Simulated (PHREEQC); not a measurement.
Predominance of As at 40 °C: total As 0.0001 mol/kgw, in an inert sodium salt; pH is set by adding NaOH or an inert acid, and the ionic strength runs from 0.0013 to 0.45 mol/kgw over the map. No CO2 enters from the air. The second axis is pe, inside the stability field of water, with full redox equilibrium. Solids allowed: Arsenolite, As_native. Others were left out.  Each point names the form that holds most of the As.

The numbers come from PHREEQC with the ion-association model, wateq4f.dat.

Q: At pe = 2, how does the predominant form change with pH (grid from 1 to 13, step 1)?

A: H3AsO3 (aq) at pH 1 to 5; H2AsO4- at pH 6 to 7; HAsO4-2 at pH 8 to 11; AsO4-3 at pH 12 to 13.

Q: At pe = 3.5, how does the predominant form change with pH (grid from 1 to 13, step 1)?

A: H3AsO3 (aq) at pH 1 to 4; H2AsO4- at pH 5 to 7; HAsO4-2 at pH 8 to 11; AsO4-3 at pH 12 to 13.

Phases and species missing from the database can't appear, and slow reactions may keep a real system off this map. At this temperature some constants are extrapolated from 25 °C, and those without enthalpy data are left unchanged.
